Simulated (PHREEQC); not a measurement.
## Acid mine or pickling water: speciation

A made-up water analysis in mg/L, 25 °C, pH 3.64, pe 8.7: Na 227; K 74.6; Ca 84.5; Mg 42.9; Cl 84.8; S(6) as SO4 806; Fe(3) 3.09; F 2.26; Zn 0.351; Ba 2.75.

Valence states are taken as typed.

Equilibrium calculation in PHREEQC: ion-association model, wateq4f.dat.

This is a speciation only: nothing precipitates in the calculation.

Estimate the ionic strength, charge-balance error.

ionic strength 0.0265 mol/kgw; charge-balance error 2.4 %.

In which forms is F present?

F- 41 %, FeF2+ 29 %, FeF+2 14 %, HF 12 %, FeF3 2.4 %, MgF+ 1.8 % of the F.

Saturation is exceeded, for instance for Barite, Jarosite-K; the values hold only as long as no solid forms. Fluoro complexes past AlF4- and FeF3 are missing from the database.
